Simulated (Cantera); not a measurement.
Cantera run:

```python
import numpy as np
import cantera as ct

gas_names = """
    O2 TiOCL2 CL2 CL O3
""".split()
cond_names = """
    Ti4O7(s) Ti4O7(L) TiCL4(L) Ti3O5(a) Ti3O5(b) Ti3O5(L) TiO2(ru) TiO2(L) TiCL2(s)
""".split()


# ... load() reads the species with a 1 bar reference pressure and builds the phases ...
species = {s.name: s for s in load("nasa_gas.yaml", gas_names) + load("nasa_condensed.yaml", cond_names)}
# Each term lists the table entries of one substance; the one whose range holds T is used.
reactions = {
    '3 O2(g) + 8 TiOCl2(g) = 2 Ti4O7 + 8 Cl2(g)':
        [(-3, ['O2']), (-8, ['TiOCL2']), (2, ['Ti4O7(s)', 'Ti4O7(L)']), (8, ['CL2'])],
    '2 TiCl4 + 2 Cl(g) + Ti3O5 = 5 TiOCl2(g)':
        [(-2, ['TiCL4(L)']), (-2, ['CL']), (-1, ['Ti3O5(a)', 'Ti3O5(b)', 'Ti3O5(L)']), (5, ['TiOCL2'])],
    '3 TiO2 + 3 Cl2(g) = 3 TiCl2 + 2 O3(g)':
        [(-3, ['TiO2(ru)', 'TiO2(L)']), (-3, ['CL2']), (3, ['TiCL2(s)']), (2, ['O3'])],
}


def pick(names, T):
    return next(species[n] for n in names if species[n].thermo.min_temp <= T <= species[n].thermo.max_temp)


results = []
for label, terms in reactions.items():
    print(label)
    print("     T/K   dH/kJ  dS/(J/K)   dG/kJ   log10 K")
    for T in [300, 498, 508, 518, 528, 538, 548]:
        used = [(nu, pick(names, T)) for nu, names in terms]
        dH = sum(nu * s.thermo.h(T) for nu, s in used) / 1e6
        dS = sum(nu * s.thermo.s(T) for nu, s in used) / 1e3
        dG = dH - T * dS / 1e3
        logK = -dG * 1e6 / (ct.gas_constant * T * np.log(10))
        results.append((label, T, dH, dS, dG, logK, [s.name for _, s in used]))
        print(f"{T:8g} {dH:8.1f} {dS:8.1f} {dG:8.1f} {logK:8.2f}")
```

Result:

```
3 O2(g) + 8 TiOCl2(g) = 2 Ti4O7 + 8 Cl2(g)
     T/K   dH/kJ  dS/(J/K)   dG/kJ   log10 K
     300  -2444.6  -1001.2  -2144.3   373.35
     498  -2432.2   -970.6  -1948.8   204.40
     508  -2431.3   -968.8  -1939.1   199.38
     518  -2430.4   -967.1  -1929.4   194.56
     528  -2429.4   -965.3  -1919.8   189.92
     538  -2428.5   -963.5  -1910.1   185.45
     548  -2427.5   -961.7  -1900.5   181.15
2 TiCl4 + 2 Cl(g) + Ti3O5 = 5 TiOCl2(g)
     T/K   dH/kJ  dS/(J/K)   dG/kJ   log10 K
     300   1096.9    639.7    905.0  -157.57
     498   1056.4    540.7    787.2   -82.57
     508   1055.1    538.0    781.8   -80.39
     518   1053.8    535.4    776.4   -78.29
     528   1052.4    532.9    771.1   -76.28
     538   1051.1    530.3    765.8   -74.35
     548   1049.8    527.9    760.5   -72.49
3 TiO2 + 3 Cl2(g) = 3 TiCl2 + 2 O3(g)
     T/K   dH/kJ  dS/(J/K)   dG/kJ   log10 K
     300   1571.5    -80.0   1595.5  -277.79
     498   1574.4    -72.3   1610.4  -168.91
     508   1574.6    -72.0   1611.2  -165.66
     518   1574.7    -71.7   1611.9  -162.54
     528   1574.9    -71.5   1612.6  -159.53
     538   1575.0    -71.2   1613.3  -156.63
     548   1575.2    -70.9   1614.0  -153.84
```

Standard-state values (1 bar) from the NASA 1993 polynomials, evaluated with Cantera. Condensed species are held in their standard states even where they would react or evaporate.
